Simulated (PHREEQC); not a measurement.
Model water analysis in mg/kgw, 25 °C, pH 6.17, pe 12:

```tsv
constituent	mg/kgw
Na	0.052
K	0.00026
Ca	0.038
Mg	0.00318
Cl	0.0704
S(6) as SO4	0.0346
Alkalinity as HCO3	0.101
Si as SiO2	0.00107
Zn	0.000332
Ni	0.000588
```

Valence states are taken as typed.

The numbers come from PHREEQC with the ion-association model, wateq4f.dat.

Q: Give the saturation index SI = log(IAP/K) of Quartz (SiO2), Chalcedony (SiO2), SiO2(a) (SiO2), before anything precipitates. Which could form?

A: Quartz -3.77; Chalcedony -4.20; SiO2(a) -5.04. All of them are undersaturated. (pH 6.17.)
